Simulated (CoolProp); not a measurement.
A simple Rankine cycle with acetone: condensing at 294.15 K, boiler at 0.221 MPa, turbine inlet 359 K, turbine efficiency 0.9, pump efficiency 0.7, no recuperator. Each further row changes one setting.

Computed with CoolProp (reference Helmholtz-energy equation of state, Lemmon 2006). It is a short technical equation, of lower accuracy than the large ones.

```
case                             thermal efficiency (%)  net work (kJ/kg)  heat in (kJ/kg)  turbine exit temperature (K)  volume ratio over the turbine
-------------------------------  ----------------------  ----------------  ---------------  ----------------------------  -----------------------------
as stated                                          13.7              84.0              614                         294.1                           7.32
turbine inlet 379 K                                13.9              90.1              648                         308.3                           7.28
condensing temperature 286.15 K                    15.4              97.0              631                         286.2                           10.3
boiler pressure 0.155 MPa                          11.7              72.5              620                         300.7                           5.21
turbine efficiency 0.8                             12.2              74.7              614                         294.9                           7.46
```

The expansion ends wet for: as stated; condensing temperature 286.15 K.
